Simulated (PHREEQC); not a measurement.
Dissolve 0.0035 mol/kgw Cd(NO3)2, 0.079 mol/kgw NaCl and 0.0043 mol/kgw Na2SO4 at 25 °C. Closed to the air; pH follows from the charge balance.

The numbers come from PHREEQC with the ion-association model, wateq4f.dat.

**Question.** Give the saturation index SI = log(IAP/K) of Halite (NaCl), Mirabilite (Na2SO4:10H2O), Cd(OH)2 (Cd(OH)2), CdOHCl (CdOHCl), before anything precipitates. Which could form?

**Answer.** Halite -3.98; Mirabilite -4.10; Cd(OH)2 -4.89; CdOHCl -2.13. All of them are undersaturated. (pH 6.14.)
